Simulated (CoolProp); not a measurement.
A single-stage vapour-compression cycle with the fluid: evaporating at 241.15 K (dew point), condensing at 288.15 K (bubble point), superheat 5 K, subcooling 0 K, compressor efficiency 0.85, no pressure losses. The same conditions are run with several fluids, on thermodynamics alone (safety and materials aside).

The numbers come from the reference Helmholtz-energy equation of state of each fluid (R142b: Lemmon 2006; isobutane: Bücker 2006; ethane: Bücker 2006; R1123: Akasaka 2020; R1234ze(E): Thol 2016; chlorine: Thol 2021) in CoolProp.

```json
[
 {"fluid": "R142b", "cooling COP": "3.67", "pressure ratio": "6.79", "discharge temperature (K)": "312.6", "refrigerating effect (kJ/kg)": "181", "volumetric capacity (kJ/m³)": "328"},
 {"fluid": "isobutane", "cooling COP": "3.61", "pressure ratio": "6.10", "discharge temperature (K)": "301.5", "refrigerating effect (kJ/kg)": "284", "volumetric capacity (kJ/m³)": "350"},
 {"fluid": "ethane", "cooling COP": "2.80", "pressure ratio": "3.37", "discharge temperature (K)": "320.1", "refrigerating effect (kJ/kg)": "246", "volumetric capacity (kJ/m³)": "4290"},
 {"fluid": "R1123", "cooling COP": "3.27", "pressure ratio": "4.42", "discharge temperature (K)": "313.5", "refrigerating effect (kJ/kg)": "139", "volumetric capacity (kJ/m³)": "2260"},
 {"fluid": "R1234ze(E)", "cooling COP": "3.53", "pressure ratio": "6.57", "discharge temperature (K)": "301.6", "refrigerating effect (kJ/kg)": "146", "volumetric capacity (kJ/m³)": "461"},
 {"fluid": "chlorine", "cooling COP": "3.57", "pressure ratio": "5.31", "discharge temperature (K)": "391.7", "refrigerating effect (kJ/kg)": "243", "volumetric capacity (kJ/m³)": "955"}
]
```
